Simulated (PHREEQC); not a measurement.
Predominance of Pb at 25 °C: total Pb 0.001 mol/kgw, in an inert sodium salt; pH is set by adding NaOH or an inert acid, and the ionic strength runs from 0.015 to 0.54 mol/kgw over the map. No CO2 enters from the air. The second axis is log10 of total S(6) in mol/kgw; Pb is present as Pb, under 0.21 atm of O2. The run lets Litharge, Anglesite, Larnakite precipitate or redissolve, and no other solid.  Each point names the form that holds most of the Pb.

Computed with PHREEQC (ion-association model, wateq4f.dat).

```
log total S(6) | pH from 1 to 9 in steps of 0.5
  -0.9 | 1 1 1 1 1 1 1 1 1 1 1 1 3 3 3 3 3
 -1.23 | 1 1 1 1 1 1 1 1 1 1 1 1 3 3 3 3 3
 -1.57 | 1 1 1 1 1 1 1 1 1 1 1 1 3 3 3 3 3
  -1.9 | 1 1 1 1 1 1 1 1 1 1 1 3 3 3 3 3 3
 -2.23 | 1 1 1 1 1 1 1 1 1 1 1 3 3 3 3 3 3
 -2.57 | 1 1 1 1 1 1 1 1 1 1 1 3 3 3 3 3 3
  -2.9 | 2 1 1 1 1 1 1 1 1 1 3 3 3 3 3 3 3
 -3.23 | 2 2 2 2 2 2 2 2 2 2 3 3 3 3 3 3 3
 -3.57 | 2 2 2 2 2 2 2 2 2 2 3 3 3 3 3 3 3
  -3.9 | 2 2 2 2 2 2 2 2 2 2 2 2 2 2 4 4 4
 -4.23 | 2 2 2 2 2 2 2 2 2 2 2 2 2 2 4 4 4
 -4.57 | 2 2 2 2 2 2 2 2 2 2 2 2 2 2 4 4 4
  -4.9 | 2 2 2 2 2 2 2 2 2 2 2 2 2 2 4 4 4
```

Key: 1 = Anglesite (solid), 2 = Pb+2, 3 = Larnakite (solid), 4 = Pb3(OH)4+2.

Phases and species missing from the database can't appear, and slow reactions may keep a real system off this map.
